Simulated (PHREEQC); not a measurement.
Part of a PHREEQC output (ion-association model, phreeqc.dat) (species under 1e-09 mol/kgw left out):

```
Initial solution 1.

-----------------------------Solution composition------------------------------

	Elements           Molality       Moles

	Cl                3.257e-01   3.257e-01
	Cu(2)             1.500e-01   1.500e-01
	Fe(2)             1.900e-03   1.900e-03
	Na                1.900e-02   1.900e-02
	S(6)              1.900e-03   1.900e-03

----------------------------Description of solution----------------------------

                                       pH  =   2.295      Charge balance
                                       pe  =   4.000
    Specific Conductance (µS/cm,  25°C)  = 26068
                        Density (g/cm³)  =   1.01626
                               Volume (L)  =   1.00546
                        Activity of water  =   0.992
                 Ionic strength (mol/kgw)  =   4.229e-01
                       Mass of water (kg)  =   1.000e+00
                 Total alkalinity (eq/kg)  =  -6.700e-03
                       Temperature (°C)  =  25.00
                  Electrical balance (eq)  =   4.297e-12
 Percent error, 100*(Cat-|An|)/(Cat+|An|)  =   0.00
                               Iterations  =   8
                                  Total H  = 1.110191e+02
                                  Total O  = 5.551382e+01

----------------------------Distribution of species----------------------------

                                               Log       Log       Log    mole V
   Species          Molality    Activity  Molality  Activity     Gamma  cm³/mol

   H+              6.586e-03   5.072e-03    -2.181    -2.295    -0.113      0.00
   H2O             5.551e+01   9.919e-01     1.744    -0.004     0.000     18.07
Cl            3.257e-01
   Cl-             2.968e-01   1.963e-01    -0.528    -0.707    -0.180     18.64
   CuCl+           2.549e-02   1.688e-02    -1.594    -1.773    -0.179      1.51
   CuCl2           1.614e-03   1.780e-03    -2.792    -2.750     0.042     31.02
   FeCl+           1.672e-04   1.222e-04    -3.777    -3.913    -0.136     (0)
   CuCl3-          1.871e-06   1.239e-06    -5.728    -5.907    -0.179     (0)
   CuCl4-2         5.340e-09   1.219e-09    -8.272    -8.914    -0.641     (0)
Cu(2)         1.500e-01
   Cu+2            1.219e-01   3.196e-02    -0.914    -1.495    -0.581    -25.50
   CuCl+           2.549e-02   1.688e-02    -1.594    -1.773    -0.179      1.51
   CuCl2           1.614e-03   1.780e-03    -2.792    -2.750     0.042     31.02
   CuSO4           9.934e-04   1.095e-03    -3.003    -2.961     0.042     13.09
   CuCl3-          1.871e-06   1.239e-06    -5.728    -5.907    -0.179     (0)
   CuOH+           9.435e-08   6.250e-08    -7.025    -7.204    -0.179     (0)
   Cu2(OH)2+2      5.997e-09   1.710e-09    -8.222    -8.767    -0.545     (0)
   CuCl4-2         5.340e-09   1.219e-09    -8.272    -8.914    -0.641     (0)
Fe(2)         1.900e-03
   Fe+2            1.720e-03   4.509e-04    -2.764    -3.346    -0.581    -20.95
   FeCl+           1.672e-04   1.222e-04    -3.777    -3.913    -0.136     (0)
   FeSO4           1.221e-05   1.346e-05    -4.913    -4.871     0.042     18.97
   FeHSO4+         6.139e-07   4.486e-07    -6.212    -6.348    -0.136     (0)
Na            1.900e-02
   Na+             1.898e-02   1.367e-02    -1.722    -1.864    -0.143     -0.70
   NaSO4-          1.639e-05   1.150e-05    -4.785    -4.939    -0.154     19.53
S(6)          1.900e-03
   CuSO4           9.934e-04   1.095e-03    -3.003    -2.961     0.042     13.09
   SO4-2           7.642e-04   1.678e-04    -3.117    -3.775    -0.658     16.85
   HSO4-           1.132e-04   8.274e-05    -3.946    -4.082    -0.136     40.82
   NaSO4-          1.639e-05   1.150e-05    -4.785    -4.939    -0.154     19.53
   FeSO4           1.221e-05   1.346e-05    -4.913    -4.871     0.042     18.97
   FeHSO4+         6.139e-07   4.486e-07    -6.212    -6.348    -0.136     (0)

------------------------------Saturation indices-------------------------------

  Phase               SI** log IAP   log K(298 K,   1 atm)

  H2(g)           -12.64    -15.74   -3.10  H2
  H2O(g)           -1.51     -0.00    1.50  H2O
  Halite           -4.14     -2.57    1.57  NaCl
  Melanterite      -4.94     -7.15   -2.21  FeSO4:7H2O
  O2(g)           -58.02    -60.91   -2.89  O2

**For a gas, SI = log10(fugacity). Fugacity = pressure * phi / 1 atm.
  For ideal gases, phi = 1.
```

Q: What share of the Cl does its main species hold, and what mean charge does dissolved Cl carry?

A: Cl- holds 91 % of the Cl; over all its species the charge per Cl is -0.83.

No solid was allowed to form. Complexes and solids missing from the database can't appear. Rows of some solids may be left out of the saturation table. The pe isn't typed and stays at its default of 4, so the indices of metals, sulfur and redox gases mean little. The printed conductance leaves out ions that have no diffusion coefficient in the database.
